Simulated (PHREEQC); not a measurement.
PHREEQC input (ion-association model, phreeqc.dat):

```
SOLUTION 1
  temp 35
  units mol/kgw
  pH 7 charge
  F 0.055
  N(-3) 0.035
END
```

Output:

```
Initial solution 1.

-----------------------------Solution composition------------------------------

	Elements           Molality       Moles

	F                 5.500e-02   5.500e-02
	N(-3)             3.500e-02   3.500e-02

----------------------------Description of solution----------------------------

                                       pH  =   3.454      Charge balance
                                       pe  =   4.000
    Specific Conductance (µS/cm,  35°C)  = 4988
                        Density (g/cm³)  =   0.99485
                               Volume (L)  =   1.00689
                        Activity of water  =   0.999
                 Ionic strength (mol/kgw)  =   3.541e-02
                       Mass of water (kg)  =   1.000e+00
                 Total alkalinity (eq/kg)  =  -2.000e-02
                       Temperature (°C)  =  35.00
                  Electrical balance (eq)  =  -5.127e-17
 Percent error, 100*(Cat-|An|)/(Cat+|An|)  =  -0.00
                               Iterations  =   8
                                  Total H  = 1.111724e+02
                                  Total O  = 5.550622e+01

----------------------------Distribution of species----------------------------

                                               Log       Log       Log    mole V
   Species          Molality    Activity  Molality  Activity     Gamma  cm³/mol

   H+              4.057e-04   3.512e-04    -3.392    -3.454    -0.063      0.00
   OH-             7.152e-11   5.945e-11   -10.146   -10.226    -0.080     -3.64
   H2O             5.551e+01   9.985e-01     1.744    -0.001     0.000     18.12
F             5.500e-02
   F-              3.307e-02   2.749e-02    -1.481    -1.561    -0.080     -1.13
   HF              1.726e-02   1.740e-02    -1.763    -1.760     0.004     12.90
   HF2-            2.338e-03   1.959e-03    -2.631    -2.708    -0.077     22.57
H(0)          1.573e-18
   H2              7.866e-19   7.930e-19   -18.104   -18.101     0.004     28.60
N(-3)         3.500e-02
   NH4+            3.500e-02   2.881e-02    -1.456    -1.540    -0.085     18.32
   NH3             9.174e-08   9.250e-08    -7.037    -7.034     0.004     24.72
O(0)          0.000e+00
   O2              0.000e+00   0.000e+00   -53.061   -53.057     0.004     31.10

------------------------------Saturation indices-------------------------------

  Phase               SI** log IAP   log K(308 K,   1 atm)

  H2(g)           -14.98    -18.10   -3.12  H2
  H2O(g)           -1.26     -0.00    1.26  H2O
  NH3(g)           -8.63     -7.03    1.60  NH3
  O2(g)           -50.10    -53.06   -2.96  O2

**For a gas, SI = log10(fugacity). Fugacity = pressure * phi / 1 atm.
  For ideal gases, phi = 1.
```

No solid was allowed to form. Rows of some solids may be left out of the saturation table. The pe isn't typed and stays at its default of 4, so the indices of metals, sulfur and redox gases mean little. The printed conductance leaves out ions that have no diffusion coefficient in the database. Solids whose constants lack an enthalpy keep their 25 °C log K in the table.
